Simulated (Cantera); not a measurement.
# Thermodynamics of silicon carbide growth, feed (CH₃)₂SiCl₂ + H₂

A closed system holds: 1 mol (CH₃)₂SiCl₂, a varied amount of H₂, held at 0.100 bar.

These are equilibrium values from Cantera (NASA tables, ideal gas, pure condensed phases), not measurements of a reactor. Candidate condensed phases: C, C₆H₆, C₇H₈, C₈H₁₈, Si, SiC; 109 gas species. The feed counts by its element totals alone. The tables' values for SiCl₃ are old estimates. Rates play no part.

Stable condensed phases:

```
T in K \ n(H₂) in mol
           59   77  100  130  170  230  300  390  510  670  890 1200
   2525     A    B    B    B    B    B    B    B    B    B    B    B
   2325     C    C    C    C    D    D    B    B    B    B    B    B
   2125     C    C    C    C    C    C    C    D    D    D    D    D
   1925     C    C    C    C    C    C    C    C    C    C    C    D
   1725     C    C    C    C    C    C    C    C    C    C    C    C
   1525     C    C    C    C    C    C    C    C    C    C    C    C
   1325     C    C    C    C    C    C    C    C    C    C    C    C
   1125     C    C    C    C    C    C    C    D    D    D    D    D
    925     D    D    D    D    D    D    D    D    D    D    D    D
```

A: C; B: gas only; C: C + SiC; D: SiC.
